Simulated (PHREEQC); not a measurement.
0.035 mol of Quartz (SiO2) reacts with 1 kg of water holding 3.1 mmol/kgw CO2 and 6.6 mmol/kgw KCl at 25 °C by the database's rate law, with 0.89 m² per mol, salt factor 1. Oxygen is held at 0.21 atm. No CO2 enters from the air. Nothing may precipitate in this run.

Base run: PHREEQC, ion-association model, phreeqc.dat. Each further column changes one thing. The table gives dissolved Si (mol/kgw).

```tsv
time (s)	base	surface area ten times larger	temperature from 25 to 40 °C
312500	1.98e-10	1.98e-9	1.13e-9
625000	3.96e-10	3.96e-9	2.25e-9
937500	5.93e-10	5.93e-9	3.38e-9
1250000	7.91e-10	7.91e-9	4.50e-9
1880000	1.19e-9	1.19e-8	6.75e-9
2190000	1.39e-9	1.38e-8	7.88e-9
2500000	1.58e-9	1.58e-8	9.00e-9
2810000	1.78e-9	1.78e-8	1.01e-8
3120000	1.98e-9	1.98e-8	1.13e-8
3440000	2.18e-9	2.18e-8	1.24e-8
4060000	2.57e-9	2.57e-8	1.46e-8
4380000	2.77e-9	2.77e-8	1.58e-8
4690000	2.97e-9	2.97e-8	1.69e-8
5000000	3.16e-9	3.16e-8	1.80e-8
```

 At this temperature some constants are extrapolated from 25 °C, and those without enthalpy data are left unchanged.
